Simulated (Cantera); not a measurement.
A Cantera script and what it prints.

```python
import numpy as np
import cantera as ct

gas_names = """
    O N2O N F2
""".split()
cond_names = """
    Cu2O(s) Cu2O(L) CuO(s) CuF2(s) CuF2(L)
""".split()


def load(file, names, dense=False):
    # The tables refer to 1 bar. Condensed volumes are neglected.
    table = {s.name: s for s in ct.Species.list_from_file(file)}
    out = []
    for n in names:
        d = dict(table[n].input_data)
        d["thermo"] = dict(d["thermo"], **{"reference-pressure": 1e5})
        if dense:
            d["equation-of-state"] = {"model": "constant-volume", "density": "1e6 g/cm^3"}
        out.append(ct.Species.from_dict(d))
    return out


species = {s.name: s for s in load("nasa_gas.yaml", gas_names) + load("nasa_condensed.yaml", cond_names)}
# Each term lists the table entries of one substance; the one whose range holds T is used.
reactions = {
    'O(g) + Cu2O = 2 CuO':
        [(-1, ['O']), (-1, ['Cu2O(s)', 'Cu2O(L)']), (2, ['CuO(s)'])],
    '2 CuF2 + N2O(g) = 2 N(g) + Cu2O + 2 F2(g)':
        [(-2, ['CuF2(s)', 'CuF2(L)']), (-1, ['N2O']), (2, ['N']), (1, ['Cu2O(s)', 'Cu2O(L)']), (2, ['F2'])],
}


def pick(names, T):
    return next(species[n] for n in names if species[n].thermo.min_temp <= T <= species[n].thermo.max_temp)


results = []
for label, terms in reactions.items():
    print(label)
    print("     T/K   dH/kJ  dS/(J/K)   dG/kJ   log10 K")
    for T in [523, 598, 673, 748, 823, 898, 973, 1048, 1123, 1198]:
        used = [(nu, pick(names, T)) for nu, names in terms]
        dH = sum(nu * s.thermo.h(T) for nu, s in used) / 1e6
        dS = sum(nu * s.thermo.s(T) for nu, s in used) / 1e3
        dG = dH - T * dS / 1e3
        logK = -dG * 1e6 / (ct.gas_constant * T * np.log(10))
        results.append((label, T, dH, dS, dG, logK, [s.name for _, s in used]))
        print(f"{T:8g} {dH:8.1f} {dS:8.1f} {dG:8.1f} {logK:8.2f}")
```

Result:

```
O(g) + Cu2O = 2 CuO
     T/K   dH/kJ  dS/(J/K)   dG/kJ   log10 K
     523   -389.6   -166.0   -302.8    30.24
     598   -389.1   -165.1   -290.4    25.37
     673   -388.5   -164.2   -278.1    21.58
     748   -388.0   -163.4   -265.8    18.56
     823   -387.4   -162.6   -253.6    16.09
     898   -386.8   -161.9   -241.4    14.04
     973   -386.1   -161.2   -229.3    12.31
    1048   -385.5   -160.6   -217.2    10.83
    1123   -384.9   -160.0   -205.2     9.54
    1198   -384.3   -159.6   -193.2     8.42
2 CuF2 + N2O(g) = 2 N(g) + Cu2O + 2 F2(g)
     T/K   dH/kJ  dS/(J/K)   dG/kJ   log10 K
     523   1767.9    422.8   1546.8  -154.48
     598   1766.1    419.6   1515.2  -132.35
     673   1764.0    416.2   1483.9  -115.17
     748   1761.6    412.9   1452.8  -101.45
     823   1759.0    409.6   1421.9   -90.25
     898   1756.3    406.4   1391.3   -80.93
     973   1753.5    403.4   1361.0   -73.06
    1048   1750.5    400.5   1330.8   -66.33
    1123   1636.9    297.9   1302.3   -60.57
    1198   1632.7    294.3   1280.1   -55.81
```

Cantera with NASA thermochemical tables; ideal gases at 1 bar, condensed phases pure. Condensed species are held in their standard states even where they would react or evaporate.
